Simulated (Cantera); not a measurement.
## Thermodynamics of carbon deposition, reforming and gasification, feed CH4 + CO2 + N2 + H2

Charge: 1 mol CH4, 0.046 mol CO2, 0.76 mol N2, 2.5 mol H2, held at 18.0 bar.

Equilibrium computed with Cantera from the NASA thermochemical tables; the gas is ideal and each condensed phase is pure. Candidate condensed phases: C, C6H6, C7H8, C8H18, H2O; 169 gas species. Ions and electrons are included (thermal ionisation). The numbers say what is thermodynamically allowed, not how fast it happens.

At 3000 K the condensed part is C(graphite). From 3250 K to 5000 K nothing is condensed. The main C-bearing gas is C2H2 (acetylene) at 3000 K and C at 5000 K.

```csv
T (K),log p H2,log p H,log p N2,log p HCN,log p C2H2 (acetylene),log p C,log p CN,log p CO,log p HNC,log p C2H,n C(graphite)
3000,1.12,-0.24,0.28,0.00,-0.09,-4.30,-2.35,-0.52,-0.72,-2.21,0.0556
3250,1.10,0.06,0.26,0.02,-0.09,-3.48,-1.92,-0.52,-0.63,-1.75,0
3500,1.07,0.31,0.24,0.01,-0.13,-2.79,-1.57,-0.54,-0.57,-1.40,0
3750,1.03,0.52,0.22,-0.02,-0.20,-2.21,-1.27,-0.55,-0.54,-1.11,0
4000,0.97,0.69,0.19,-0.06,-0.30,-1.71,-1.02,-0.58,-0.53,-0.89,0
4250,0.89,0.82,0.16,-0.14,-0.45,-1.28,-0.83,-0.61,-0.56,-0.75,0
4500,0.79,0.93,0.14,-0.24,-0.66,-0.92,-0.68,-0.64,-0.63,-0.68,0
4750,0.66,1.01,0.11,-0.38,-0.94,-0.64,-0.57,-0.68,-0.74,-0.70,0
5000,0.52,1.07,0.09,-0.56,-1.28,-0.41,-0.50,-0.71,-0.88,-0.79,0
```
log p: log10 of the partial pressure in bar; n: condensed amount in mol.
